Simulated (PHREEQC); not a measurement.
Predominance of S at 10 °C: total S 1e-05 mol/kgw, in an inert sodium salt; pH is set by adding NaOH or an inert acid, and the ionic strength runs from 0.10 to 0.23 mol/kgw over the map. No CO2 enters from the air. The second axis is pe, inside the stability field of water, with full redox equilibrium. Only these solids could form: Mirabilite, Sulfur. The polysulfide entries of wateq4f.dat were taken out for this run. Each point names the form that holds most of the S.

Model: ion-association model, wateq4f.dat, run in PHREEQC.

### Question
Which form predominates at each of these points? (1) pH 9, pe -7 (Eh -0.39 V); (2) pH 3, pe 0 (Eh 0.00 V); (3) pH 10, pe -8 (Eh -0.45 V); (4) pH 13, pe -2 (Eh -0.11 V); (5) pH 2, pe 1 (Eh 0.06 V); (6) pH 9, pe -2 (Eh -0.11 V).

### Answer
(1) HS-; (2) H2S (aq); (3) HS-; (4) SO4-2; (5) H2S (aq); (6) SO4-2.

Phases and species missing from the database can't appear, and slow reactions may keep a real system off this map. At this temperature some constants are extrapolated from 25 °C, and those without enthalpy data are left unchanged.
